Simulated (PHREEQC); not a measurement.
Part of a PHREEQC output (ion-association model, phreeqc.dat) (species under 1e-09 mol/kgw left out):

```
Initial solution 1.

-----------------------------Solution composition------------------------------

	Elements           Molality       Moles

	F                 2.372e-03   2.372e-03
	K                 1.720e-04   1.720e-04
	Si                1.020e-06   1.020e-06

----------------------------Description of solution----------------------------

                                       pH  =   3.052      Charge balance
                                       pe  =   4.000
    Specific Conductance (µS/cm,  20°C)  = 340
                        Density (g/cm³)  =   0.99824
                               Volume (L)  =   1.00182
                        Activity of water  =   1.000
                 Ionic strength (mol/kgw)  =   1.092e-03
                       Mass of water (kg)  =   1.000e+00
                 Total alkalinity (eq/kg)  =  -2.200e-03
                       Temperature (°C)  =  20.00
                  Electrical balance (eq)  =  -1.620e-16
 Percent error, 100*(Cat-|An|)/(Cat+|An|)  =  -0.00
                               Iterations  =  12
                                  Total H  = 1.110146e+02
                                  Total O  = 5.550622e+01

----------------------------Distribution of species----------------------------

                                               Log       Log       Log    mole V
   Species          Molality    Activity  Molality  Activity     Gamma  cm³/mol

   H+              9.193e-04   8.877e-04    -3.037    -3.052    -0.015      0.00
   H2O             5.551e+01   9.999e-01     1.744    -0.000     0.000     18.05
F             2.372e-03
   HF              1.273e-03   1.273e-03    -2.895    -2.895     0.000     12.26
   F-              1.085e-03   1.045e-03    -2.965    -2.981    -0.016     -1.38
   HF2-            5.081e-06   4.897e-06    -5.294    -5.310    -0.016     21.81
   SiF6-2          7.078e-07   6.117e-07    -6.150    -6.213    -0.063     42.23
K             1.720e-04
   K+              1.720e-04   1.657e-04    -3.764    -3.781    -0.016      8.84
Si            1.020e-06
   SiF6-2          7.078e-07   6.117e-07    -6.150    -6.213    -0.063     42.23
   H4SiO4          3.122e-07   3.123e-07    -6.506    -6.505     0.000     52.53

------------------------------Saturation indices-------------------------------

  Phase               SI** log IAP   log K(293 K,   1 atm)

  Chalcedony       -2.90     -6.51   -3.61  SiO2
  H2(g)           -14.14    -17.23   -3.09  H2
  H2O(g)           -1.63     -0.00    1.63  H2O
  O2(g)           -56.70    -59.56   -2.85  O2
  Quartz           -2.45     -6.51   -4.06  SiO2
  SiO2(a)          -3.75     -6.51   -2.75  SiO2

**For a gas, SI = log10(fugacity). Fugacity = pressure * phi / 1 atm.
  For ideal gases, phi = 1.
```

Q: What share of the F does its main species hold, and what mean charge does dissolved F carry?

A: HF holds 54 % of the F; over all its species the charge per F is -0.46.

This is a speciation only: nothing precipitates in the calculation. Complexes and solids missing from the database can't appear. SiF6-2 is the database's only silicon fluoride. Rows of some solids may be left out of the saturation table. The pe isn't typed and stays at its default of 4, so the indices of metals, sulfur and redox gases mean little.
